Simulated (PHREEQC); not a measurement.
PHREEQC input (ion-association model, phreeqc.dat):

```
SOLUTION 1
  temp 20
  units mol/kgw
  pH 7 charge
  Cl 0.308
  Ca 0.154
END
```

Output:

```
Initial solution 1.

-----------------------------Solution composition------------------------------

	Elements           Molality       Moles

	Ca                1.540e-01   1.540e-01
	Cl                3.080e-01   3.080e-01

----------------------------Description of solution----------------------------

                                       pH  =   6.909      Charge balance
                                       pe  =   4.000
    Specific Conductance (µS/cm,  20°C)  = 23481
                        Density (g/cm³)  =   1.01216
                               Volume (L)  =   1.00487
                        Activity of water  =   0.992
                 Ionic strength (mol/kgw)  =   4.620e-01
                       Mass of water (kg)  =   1.000e+00
                 Total alkalinity (eq/kg)  =  -4.978e-12
                       Temperature (°C)  =  20.00
                  Electrical balance (eq)  =   3.874e-13
 Percent error, 100*(Cat-|An|)/(Cat+|An|)  =   0.00
                               Iterations  =   2
                                  Total H  = 1.110124e+02
                                  Total O  = 5.550622e+01

----------------------------Distribution of species----------------------------

                                               Log       Log       Log    mole V
   Species          Molality    Activity  Molality  Activity     Gamma  cm³/mol

   H+              1.606e-07   1.234e-07    -6.794    -6.909    -0.114      0.00
   OH-             8.589e-08   5.505e-08    -7.066    -7.259    -0.193     -3.24
   H2O             5.551e+01   9.921e-01     1.744    -0.003     0.000     18.05
Ca            1.540e-01
   Ca+2            1.540e-01   4.104e-02    -0.812    -1.387    -0.574    -17.00
   CaOH+           7.466e-08   5.477e-08    -7.127    -7.261    -0.135     (0)
Cl            3.080e-01
   Cl-             3.080e-01   2.025e-01    -0.511    -0.694    -0.182     18.48
H(0)          2.038e-25
   H2              1.019e-25   1.134e-25   -24.992   -24.946     0.046     28.61
O(0)          0.000e+00
   O2              0.000e+00   0.000e+00   -44.183   -44.137     0.046     29.98

------------------------------Saturation indices-------------------------------

  Phase               SI** log IAP   log K(293 K,   1 atm)

  H2(g)           -21.86    -24.95   -3.09  H2
  H2O(g)           -1.64     -0.00    1.63  H2O
  O2(g)           -41.28    -44.14   -2.85  O2

**For a gas, SI = log10(fugacity). Fugacity = pressure * phi / 1 atm.
  For ideal gases, phi = 1.
```

No solid was allowed to form. Rows of some solids may be left out of the saturation table. The pe isn't typed and stays at its default of 4, so the indices of metals, sulfur and redox gases mean little.
